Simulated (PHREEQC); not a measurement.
PHREEQC input (Pitzer model, pitzer.dat):

```
SOLUTION 1
  temp 25
  units mmol/kgw
  pH 7 charge
  K 22
END
```

Output:

```
Initial solution 1.

-----------------------------Solution composition------------------------------

	Elements           Molality       Moles

	K                 2.200e-02   2.200e-02

----------------------------Description of solution----------------------------

                                       pH  =  12.278      Charge balance
                                       pe  =   4.000
    Specific Conductance (µS/cm,  25°C)  = 5409
                        Density (g/cm³)  =   0.99816
                               Volume (L)  =   1.00308
                        Activity of water  =   0.999
                 Ionic strength (mol/kgw)  =   2.200e-02
                       Mass of water (kg)  =   1.000e+00
                 Total alkalinity (eq/kg)  =   2.200e-02
                       Temperature (°C)  =  25.00
                  Electrical balance (eq)  =  -1.895e-12
 Percent error, 100*(Cat-|An|)/(Cat+|An|)  =  -0.00
                               Iterations  =   9
                         Gamma iterations  =   3
                      Osmotic coefficient  =   0.95880
                         Density of water  =   0.99704
                                  Total H  = 1.110344e+02
                                  Total O  = 5.552822e+01

----------------------------Distribution of species----------------------------

                                                    MacInnes  MacInnes
                                MacInnes       Log       Log       Log    mole V
   Species          Molality    Activity  Molality  Activity     Gamma  cm³/mol

   OH-             2.200e-02   1.918e-02    -1.658    -1.717    -0.060     -3.97
   H+              6.180e-13   5.272e-13   -12.209   -12.278    -0.069      0.00
   H2O             5.551e+01   9.992e-01     1.744    -0.000     0.000     18.07
K             2.200e-02
   K+              2.200e-02   1.909e-02    -1.658    -1.719    -0.062      9.11

------------------------------Saturation indices-------------------------------

  Phase               SI** log IAP   log K(298 K,   1 atm)

  H2O(g)           -1.50     -0.00    1.50  H2O

**For a gas, SI = log10(fugacity). Fugacity = pressure * phi / 1 atm.
  For ideal gases, phi = 1.
```

No solid was allowed to form. Species that the database lacks are ignored. Rows of some solids may be left out of the saturation table. The pe isn't typed and stays at its default of 4, so the indices of metals, sulfur and redox gases mean little.
